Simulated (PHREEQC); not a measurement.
PHREEQC input (ion-association model, phreeqc.dat):

```
SOLUTION 1
  temp 85
  units mol/kgw
  pH 7 charge
  Cl 1.1
  Na 1.1
  B 0.037
END
```

Output (species under 1e-08 mol/kgw left out):

```
Initial solution 1.

-----------------------------Solution composition------------------------------

	Elements           Molality       Moles

	B                 3.700e-02   3.700e-02
	Cl                1.100e+00   1.100e+00
	Na                1.100e+00   1.100e+00

----------------------------Description of solution----------------------------

                                       pH  =   5.101      Charge balance
                                       pe  =   4.000
    Specific Conductance (µS/cm,  85°C)  = 217139
                        Density (g/cm³)  =   1.01033
                               Volume (L)  =   1.05567
                        Activity of water  =   0.962
                 Ionic strength (mol/kgw)  =   1.100e+00
                       Mass of water (kg)  =   1.000e+00
                 Total alkalinity (eq/kg)  =  -2.913e-17
                       Temperature (°C)  =  85.00
                  Electrical balance (eq)  =   2.269e-16
 Percent error, 100*(Cat-|An|)/(Cat+|An|)  =   0.00
                               Iterations  =   7
                                  Total H  = 1.111234e+02
                                  Total O  = 5.561722e+01

----------------------------Distribution of species----------------------------

                                               Log       Log       Log    mole V
   Species          Molality    Activity  Molality  Activity     Gamma  cm³/mol

   H+              1.104e-05   7.922e-06    -4.957    -5.101    -0.144      0.00
   OH-             7.242e-08   3.889e-08    -7.140    -7.410    -0.270     -1.99
   H2O             5.551e+01   9.620e-01     1.744    -0.017     0.000     18.60
B             3.700e-02
   H3BO3           3.699e-02   4.765e-02    -1.432    -1.322     0.110     41.89
   H2BO3-          1.097e-05   8.612e-06    -4.960    -5.065    -0.105     (0)
Cl            1.100e+00
   Cl-             1.100e+00   6.245e-01     0.041    -0.204    -0.246     18.64
Na            1.100e+00
   Na+             1.100e+00   7.661e-01     0.041    -0.116    -0.157      1.10

------------------------------Saturation indices-------------------------------

  Phase               SI** log IAP   log K(358 K,   1 atm)

  H2(g)           -18.45    -21.57   -3.12  H2
  H2O(g)           -0.26     -0.02    0.25  H2O
  Halite           -1.93     -0.32    1.61  NaCl
  O2(g)           -30.05    -33.16   -3.11  O2

**For a gas, SI = log10(fugacity). Fugacity = pressure * phi / 1 atm.
  For ideal gases, phi = 1.
```

Precipitation was switched off in this run. The ionic strength is past about 0.7 mol/kgw, beyond the range of this activity model, so the values are rough. Species that the database lacks are ignored. Constants without temperature data keep their 25 °C values here. Rows of some solids may be left out of the saturation table. The pe isn't typed and stays at its default of 4, so the indices of metals, sulfur and redox gases mean little. Solids whose constants lack an enthalpy keep their 25 °C log K in the table.
